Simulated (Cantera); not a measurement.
Cantera run:

```python
import numpy as np
import cantera as ct

gas_names = [...]  # 151 gases of nasa_gas.yaml made of C, H, N, O, Si
cond_names = """
    C(gr) C6H6(L) C7H8(L) C8H18(L),n-octa H2O(s) H2O(L) Si(cr) Si(L) SiC(b) SiO2(Lqz) SiO2(hqz) SiO2(L)
    Si2N2O(s) Si3N4(a)
""".split()


# ... load() reads the species with a 1 bar reference pressure and builds the phases ...
atoms = {
    'TEOS': {'Si': 1, 'C': 8, 'H': 20, 'O': 4},
    'NO': {'N': 1, 'O': 1},
}
top_T = {'C(gr)': 4500, 'SiC(b)': 3050, 'Si2N2O(s)': 2100, 'Si3N4(a)': 2400}  # K; cautious upper limits of use, not melting points


# ... equilibrate(T, P, feed) seeds the gas with the atoms and calls Mixture.equilibrate('TP', solver="gibbs", rtol=1e-10, max_steps=50000) ...
results = []
P = 29000  # Pa
for T in [675, 775, 875, 975, 1075, 1175, 1275, 1375, 1475, 1575, 1675, 1775, 1875]:
    for m in [2.2, 2.9, 3.8, 5.1, 6.7, 8.9, 12]:
        feed = {'TEOS': 1, 'NO': m}  # mol
        mix = equilibrate(T, P, feed)
        results.append((T, P, feed, dict(zip(mix.species_names, mix.species_moles))))

for T, P, feed, n in results:
    print(f"{T:7g} {feed['NO']:10.4g}  " + (" + ".join(c for c in cond_names if n.get(c, 0) > 1e-12) or "gas only"))
```

Output:

```
    675        2.2  C(gr) + SiO2(Lqz)
    675        2.9  C(gr) + SiO2(Lqz)
    675        3.8  C(gr) + SiO2(Lqz)
    675        5.1  C(gr) + SiO2(Lqz)
    675        6.7  C(gr) + SiO2(Lqz)
    675        8.9  C(gr) + SiO2(Lqz)
    675         12  C(gr) + SiO2(Lqz)
    775        2.2  C(gr) + SiO2(Lqz)
    775        2.9  C(gr) + SiO2(Lqz)
    775        3.8  C(gr) + SiO2(Lqz)
    775        5.1  C(gr) + SiO2(Lqz)
    775        6.7  C(gr) + SiO2(Lqz)
    775        8.9  C(gr) + SiO2(Lqz)
    775         12  C(gr) + SiO2(Lqz)
    875        2.2  C(gr) + SiO2(hqz)
    875        2.9  C(gr) + SiO2(hqz)
    875        3.8  C(gr) + SiO2(hqz)
    875        5.1  C(gr) + SiO2(hqz)
    875        6.7  C(gr) + SiO2(hqz)
    875        8.9  C(gr) + SiO2(hqz)
    875         12  SiO2(hqz)
    975        2.2  C(gr) + SiO2(hqz)
    975        2.9  C(gr) + SiO2(hqz)
    975        3.8  C(gr) + SiO2(hqz)
    975        5.1  C(gr) + SiO2(hqz)
    975        6.7  C(gr) + SiO2(hqz)
    975        8.9  SiO2(hqz)
    975         12  SiO2(hqz)
   1075        2.2  C(gr) + SiO2(hqz)
   1075        2.9  C(gr) + SiO2(hqz)
   1075        3.8  C(gr) + SiO2(hqz)
   1075        5.1  C(gr) + SiO2(hqz)
   1075        6.7  SiO2(hqz)
   1075        8.9  SiO2(hqz)
   1075         12  SiO2(hqz)
   1175        2.2  C(gr) + SiO2(hqz)
   1175        2.9  C(gr) + SiO2(hqz)
   1175        3.8  C(gr) + SiO2(hqz)
   1175        5.1  C(gr) + SiO2(hqz)
   1175        6.7  SiO2(hqz)
   1175        8.9  SiO2(hqz)
   1175         12  SiO2(hqz)
   1275        2.2  C(gr) + SiO2(hqz)
   1275        2.9  C(gr) + SiO2(hqz)
   1275        3.8  C(gr) + SiO2(hqz)
   1275        5.1  C(gr) + SiO2(hqz)
   1275        6.7  SiO2(hqz)
   1275        8.9  SiO2(hqz)
   1275         12  SiO2(hqz)
   1375        2.2  C(gr) + SiO2(hqz)
   1375        2.9  C(gr) + SiO2(hqz)
   1375        3.8  C(gr) + SiO2(hqz)
   1375        5.1  C(gr) + SiO2(hqz)
   1375        6.7  SiO2(hqz)
   1375        8.9  SiO2(hqz)
   1375         12  SiO2(hqz)
   1475        2.2  C(gr) + SiO2(hqz) + Si2N2O(s)
   1475        2.9  C(gr) + SiO2(hqz) + Si2N2O(s)
   1475        3.8  C(gr) + SiO2(hqz) + Si2N2O(s)
   1475        5.1  C(gr) + SiO2(hqz) + Si2N2O(s)
   1475        6.7  SiO2(hqz)
   1475        8.9  SiO2(hqz)
   1475         12  SiO2(hqz)
   1575        2.2  C(gr) + Si2N2O(s)
   1575        2.9  C(gr) + Si2N2O(s)
   1575        3.8  C(gr) + Si2N2O(s)
   1575        5.1  SiO2(hqz) + Si2N2O(s)
   1575        6.7  SiO2(hqz)
   1575        8.9  SiO2(hqz)
   1575         12  SiO2(hqz)
   1675        2.2  C(gr) + Si2N2O(s)
   1675        2.9  C(gr) + Si2N2O(s)
   1675        3.8  C(gr) + Si2N2O(s)
   1675        5.1  SiO2(hqz) + Si2N2O(s)
   1675        6.7  SiO2(hqz)
   1675        8.9  SiO2(hqz)
   1675         12  SiO2(hqz)
   1775        2.2  C(gr) + SiC(b)
   1775        2.9  C(gr) + SiC(b)
   1775        3.8  SiC(b) + Si2N2O(s)
   1775        5.1  SiO2(L) + Si2N2O(s)
   1775        6.7  SiO2(L)
   1775        8.9  SiO2(L)
   1775         12  SiO2(L)
   1875        2.2  C(gr) + SiC(b)
   1875        2.9  C(gr) + SiC(b)
   1875        3.8  SiC(b)
   1875        5.1  SiO2(L)
   1875        6.7  SiO2(L)
   1875        8.9  SiO2(L)
   1875         12  SiO2(L)
```

Method: chemical equilibrium by Gibbs-energy minimisation in Cantera with the NASA 1993 tables (ideal gas, pure condensed phases). The feed counts by its element totals alone. Mutual solubility and eutectic melting of coexisting phases are not modelled. The tables hold silica as quartz up to 1696 K and as liquid above; real silica turns to tridymite and cristobalite and melts near 1996 K.
